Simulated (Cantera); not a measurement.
A perfectly stirred reactor is fed with 5.31 % C2H4, 19.9 % O2, 74.8 % N2, equivalence ratio 0.80, at 14300 Torr; it is adiabatic with a 750 K inlet, and is followed from long to short residence time, starting on the burning branch (τ in s: 0.36, 0.11, 0.031, 0.0092, 0.0027, 0.0008, 0.00023, 6.9e-05, 2e-05, 6e-06).

Detailed kinetics in Cantera: GRI-Mech 3.0 (53 species, 325 reactions). GRI-Mech 3.0 was tuned for natural gas; its chemistry of ethylene as a main component is partial and can be far from experiment. The pressure lies above the range GRI-Mech 3.0 was tuned for (to about 10 atm).

One state of this run: T (K) = 2325; x C2H4 = 0.000141; x O2 = 0.0494; x CH3 = 2.11e-5; x CH2O = 1.83e-5; x C2H6 = 1.63e-9. x: mole fraction; the columns are a selection and need not sum to one.

**Question.** Which value of τ (s) does it belong to?
A) 2.0e-5
B) 0.36
C) 0.0027
D) 0.00080

**Answer.** A, 2.0e-5
